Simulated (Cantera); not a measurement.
A freely propagating, adiabatic, planar premixed flame of 5.23 % CH4, 1.10 % C2H6, 0.455 % C3H8, 19.5 % O2, 73.7 % N2, equivalence ratio 0.85, unburnt at 675 K and 0.701 atm; mixture-averaged transport, grid criteria slope 0.08 and curve 0.16, no radiation.

Computed with Cantera and GRI-Mech 3.0 (53 species, 325 reactions). Burning velocities carry a grid error of a few per cent, more on coarse grids.

x: mole fraction of selected species; z is measured from the peak of heat release.

```json
[
 {"z (mm)": "-1.26", "T (K)": "675", "u (m/s)": "1.69", "x CH4": "0.0522", "x C2H6": "0.0110", "x C3H8": "0.00454", "x CH2CO": "<1e-8", "x H2O2": "1.41e-8", "x C2H4": "2.13e-7"},
 {"z (mm)": "-0.839", "T (K)": "676", "u (m/s)": "1.69", "x CH4": "0.0521", "x C2H6": "0.0109", "x C3H8": "0.00454", "x CH2CO": "4.16e-8", "x H2O2": "1.59e-7", "x C2H4": "3.18e-6"},
 {"z (mm)": "-0.629", "T (K)": "681", "u (m/s)": "1.71", "x CH4": "0.0517", "x C2H6": "0.0109", "x C3H8": "0.00453", "x CH2CO": "2.78e-7", "x H2O2": "7.16e-7", "x C2H4": "1.78e-5"},
 {"z (mm)": "-0.419", "T (K)": "714", "u (m/s)": "1.80", "x CH4": "0.0502", "x C2H6": "0.0107", "x C3H8": "0.00447", "x CH2CO": "3.53e-6", "x H2O2": "3.85e-6", "x C2H4": "0.000154"},
 {"z (mm)": "-0.210", "T (K)": "990", "u (m/s)": "2.53", "x CH4": "0.0393", "x C2H6": "0.00838", "x C3H8": "0.00336", "x CH2CO": "9.46e-5", "x H2O2": "1.42e-5", "x C2H4": "0.00155"},
 {"z (mm)": "-0.105", "T (K)": "1350", "u (m/s)": "3.50", "x CH4": "0.0240", "x C2H6": "0.00379", "x C3H8": "0.00118", "x CH2CO": "0.000342", "x H2O2": "1.19e-5", "x C2H4": "0.00257"},
 {"z (mm)": "0", "T (K)": "1711", "u (m/s)": "4.49", "x CH4": "0.00696", "x C2H6": "0.000265", "x C3H8": "3.70e-5", "x CH2CO": "0.000377", "x H2O2": "1.50e-6", "x C2H4": "0.00102"},
 {"z (mm)": "0.105", "T (K)": "1864", "u (m/s)": "4.90", "x CH4": "[?]", "x C2H6": "[?]", "x C3H8": "[?]", "x CH2CO": "[?]", "x H2O2": "[?]", "x C2H4": "[?]"},
 {"z (mm)": "0.210", "T (K)": "1906", "u (m/s)": "5.00", "x CH4": "3.99e-5", "x C2H6": "<1e-8", "x C3H8": "<1e-8", "x CH2CO": "5.45e-6", "x H2O2": "2.80e-7", "x C2H4": "1.20e-6"},
 {"z (mm)": "0.419", "T (K)": "1952", "u (m/s)": "5.09", "x CH4": "[?]", "x C2H6": "<1e-8", "x C3H8": "<1e-8", "x CH2CO": "[?]", "x H2O2": "[?]", "x C2H4": "<1e-8"},
 {"z (mm)": "0.839", "T (K)": "2014", "u (m/s)": "5.22", "x CH4": "<1e-8", "x C2H6": "<1e-8", "x C3H8": "<1e-8", "x CH2CO": "<1e-8", "x H2O2": "1.97e-7", "x C2H4": "<1e-8"},
 {"z (mm)": "1.68", "T (K)": "2092", "u (m/s)": "5.40", "x CH4": "<1e-8", "x C2H6": "<1e-8", "x C3H8": "<1e-8", "x CH2CO": "<1e-8", "x H2O2": "1.49e-7", "x C2H4": "<1e-8"},
 {"z (mm)": "3.35", "T (K)": "2172", "u (m/s)": "5.57", "x CH4": "<1e-8", "x C2H6": "<1e-8", "x C3H8": "<1e-8", "x CH2CO": "<1e-8", "x H2O2": "1.13e-7", "x C2H4": "<1e-8"}
]
```

Question: Some entries are withheld; supply them.

Answer: 
- 0.105, x CH4: 0.000711
- 0.105, x C2H6: 1.27e-6
- 0.105, x C3H8: 3.86e-8
- 0.105, x CH2CO: 7.64e-5
- 0.105, x H2O2: 3.71e-7
- 0.105, x C2H4: 5.70e-5
- 0.419, x CH4: 1.58e-7
- 0.419, x CH2CO: 2.55e-8
- 0.419, x H2O2: 2.46e-7
